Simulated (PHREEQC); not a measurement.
Part of a PHREEQC output (ion-association model, wateq4f.dat) (species under 1e-09 mol/kgw left out):

```
Initial solution 1.

-----------------------------Solution composition------------------------------

	Elements           Molality       Moles

	B                 4.200e-03   4.200e-03
	Cl                4.200e-02   4.200e-02
	F                 4.021e-01   4.021e-01
	N(-3)             1.280e-01   1.280e-01
	Si                6.400e-02   6.400e-02

----------------------------Description of solution----------------------------

                                       pH  =   1.454      Charge balance
                                       pe  =   4.000
                        Activity of water  =   0.995
                 Ionic strength (mol/kgw)  =   2.358e-01
                       Mass of water (kg)  =   1.000e+00
                 Total alkalinity (eq/kg)  =  -3.161e-01
                       Temperature (°C)  =  25.00
                  Electrical balance (eq)  =  -9.321e-12
 Percent error, 100*(Cat-|An|)/(Cat+|An|)  =  -0.00
                               Iterations  =  11
                                  Total H  = 1.115812e+02
                                  Total O  = 5.551087e+01

----------------------------Distribution of species----------------------------

                                               Log       Log       Log    mole V
   Species          Molality    Activity  Molality  Activity     Gamma  cm³/mol

   H+              4.448e-02   3.519e-02    -1.352    -1.454    -0.102      0.00
   H2O             5.551e+01   9.951e-01     1.744    -0.002     0.000     18.07
B             4.200e-03
   BF4-            3.460e-03   2.301e-03    -2.461    -2.638    -0.177     (0)
   H3BO3           5.487e-04   5.793e-04    -3.261    -3.237     0.024     (0)
   BF3OH-          1.630e-04   1.084e-04    -3.788    -3.965    -0.177     (0)
   BF2(OH)2-       2.852e-05   1.897e-05    -4.545    -4.722    -0.177     (0)
   BF(OH)3-        5.108e-08   3.398e-08    -7.292    -7.469    -0.177     (0)
Cl            4.200e-02
   Cl-             4.200e-02   2.937e-02    -1.377    -1.532    -0.155     (0)
F             4.021e-01
   SiF6-2          6.330e-02   1.780e-02    -1.199    -1.750    -0.551     (0)
   HF              7.366e-03   7.777e-03    -2.133    -2.109     0.024     (0)
   BF4-            3.460e-03   2.301e-03    -2.461    -2.638    -0.177     (0)
   F-              2.124e-04   1.473e-04    -3.673    -3.832    -0.159     (0)
   BF3OH-          1.630e-04   1.084e-04    -3.788    -3.965    -0.177     (0)
   H2F2            1.493e-04   1.576e-04    -3.826    -3.802     0.024     (0)
   BF2(OH)2-       2.852e-05   1.897e-05    -4.545    -4.722    -0.177     (0)
   HF2-            6.339e-06   4.396e-06    -5.198    -5.357    -0.159     (0)
   BF(OH)3-        5.108e-08   3.398e-08    -7.292    -7.469    -0.177     (0)
N(-3)         1.280e-01
   NH4+            1.280e-01   9.475e-02    -0.893    -1.023    -0.131     (0)
   NH3             1.534e-09   1.534e-09    -8.814    -8.814     0.000     (0)
Si            6.400e-02
   SiF6-2          6.330e-02   1.780e-02    -1.199    -1.750    -0.551     (0)
   H4SiO4          6.957e-04   7.345e-04    -3.158    -3.134     0.024     (0)

------------------------------Saturation indices-------------------------------

  Phase               SI** log IAP   log K(298 K,   1 atm)

  Chalcedony        0.42     -3.13   -3.55  SiO2
  Cristobalite      0.46     -3.13   -3.59  SiO2
  H2(g)           -10.91    -14.06   -3.15  H2
  H2O(g)           -1.51     -0.00    1.51  H2O
  NH3(g)          -10.58     -8.81    1.77  NH3
  O2(g)           -61.38    -64.27   -2.89  O2
  Quartz            0.85     -3.13   -3.98  SiO2
  Silicagel        -0.11     -3.13   -3.02  SiO2
  SiO2(a)          -0.42     -3.13   -2.71  SiO2

**For a gas, SI = log10(fugacity). Fugacity = pressure * phi / 1 atm.
  For ideal gases, phi = 1.
```

Question: What share of the Si does its main species hold, and what mean charge does dissolved Si carry?

Answer: SiF6-2 holds 99 % of the Si; over all its species the charge per Si is -1.98.

Precipitation was switched off in this run. Examples of supersaturated solids here: Quartz (slow to form), Chalcedony (slow to form). Others may be too. SiF6-2 is the database's only silicon fluoride. Real BF4- forms and hydrolyses slowly; the run takes it at equilibrium. Rows of some solids may be left out of the saturation table. The pe isn't typed and stays at its default of 4, so the indices of metals, sulfur and redox gases mean little.
